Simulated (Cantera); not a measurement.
**Equilibrium for silicon carbide growth: CH₃SiH₃ + HCl + H₂**

Charge: 1 mol CH₃SiH₃, a varied amount of HCl, 4.3 mol H₂, equilibrated at 13.3 mbar.

Equilibrium computed with Cantera from the NASA thermochemical tables; the gas is ideal and each condensed phase is pure. Candidate condensed phases: C, C₆H₆, C₇H₈, C₈H₁₈, Si, SiC; 109 gas species. The feed counts by its element totals alone. The tables' values for SiCl₃ are old estimates. Equilibrium is a limit: real reactors are often held back by kinetics, nucleation or transport.

### Question
Map the stable condensed phases over T = 1100, 1150, 1200, 1250, 1300, 1350, 1400, 1450, 1500 °C and n(HCl) in mol = 0.21, 0.25, 0.29, 0.35, 0.42, 0.5, 0.59, 0.71, 0.84, 1.

### Answer
```
T in °C \ n(HCl) in mol
         0.21 0.25 0.29 0.35 0.42  0.5 0.59 0.71 0.84    1
   1500     A    A    A    A    A    B    B    B    B    B
   1450     A    A    A    A    A    B    B    B    B    B
   1400     A    A    A    A    B    B    B    B    B    B
   1350     A    A    A    A    B    B    B    B    B    B
   1300     A    A    A    A    B    B    B    B    B    B
   1250     A    A    A    A    B    B    B    B    B    B
   1200     A    A    A    A    B    B    B    B    B    B
   1150     A    A    A    A    A    B    B    B    B    B
   1100     A    A    A    A    A    A    B    B    B    B
```
A: SiC; B: C + SiC.
